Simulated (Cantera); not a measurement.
Cantera run:

```python
import numpy as np
import cantera as ct

gas_names = """

""".split()
cond_names = """
    TiO2(ru) TiO2(L) TiO(a) TiO(b) TiO(L) Ti3O5(a) Ti3O5(b) Ti3O5(L)
""".split()


def load(file, names, dense=False):
    # The tables refer to 1 bar. Condensed volumes are neglected.
    table = {s.name: s for s in ct.Species.list_from_file(file)}
    out = []
    for n in names:
        d = dict(table[n].input_data)
        d["thermo"] = dict(d["thermo"], **{"reference-pressure": 1e5})
        if dense:
            d["equation-of-state"] = {"model": "constant-volume", "density": "1e6 g/cm^3"}
        out.append(ct.Species.from_dict(d))
    return out


species = {s.name: s for s in load("nasa_gas.yaml", gas_names) + load("nasa_condensed.yaml", cond_names)}
# Each term lists the table entries of one substance; the one whose range holds T is used.
reactions = {
    '2 TiO2 + TiO = Ti3O5':
        [(-2, ['TiO2(ru)', 'TiO2(L)']), (-1, ['TiO(a)', 'TiO(b)', 'TiO(L)']), (1, ['Ti3O5(a)', 'Ti3O5(b)', 'Ti3O5(L)'])],
}


def pick(names, T):
    return next(species[n] for n in names if species[n].thermo.min_temp <= T <= species[n].thermo.max_temp)


results = []
for label, terms in reactions.items():
    print(label)
    print("     T/K   dH/kJ  dS/(J/K)   dG/kJ   log10 K")
    for T in [423, 623, 823, 1023, 1223, 1423, 1623, 1823, 2023]:
        used = [(nu, pick(names, T)) for nu, names in terms]
        dH = sum(nu * s.thermo.h(T) for nu, s in used) / 1e6
        dS = sum(nu * s.thermo.s(T) for nu, s in used) / 1e3
        dG = dH - T * dS / 1e3
        logK = -dG * 1e6 / (ct.gas_constant * T * np.log(10))
        results.append((label, T, dH, dS, dG, logK, [s.name for _, s in used]))
        print(f"{T:8g} {dH:8.1f} {dS:8.1f} {dG:8.1f} {logK:8.2f}")
```

It prints:

```
2 TiO2 + TiO = Ti3O5
     T/K   dH/kJ  dS/(J/K)   dG/kJ   log10 K
     423    -25.8     -2.7    -24.6     3.04
     623    -12.1     27.7    -29.4     2.46
     823    -12.6     27.1    -34.9     2.21
    1023    -12.7     26.9    -40.3     2.06
    1223    -12.2     27.4    -45.7     1.95
    1423    -14.9     25.2    -50.7     1.86
    1623    -12.5     26.7    -55.9     1.80
    1823     -9.1     28.7    -61.5     1.76
    2023     -4.6     31.1    -67.4     1.74
```

Source: NASA polynomial tables (part measured, part estimated), evaluated in Cantera. TiO: taken at fixed stoichiometry. Condensed species are held in their standard states even where they would react or evaporate.
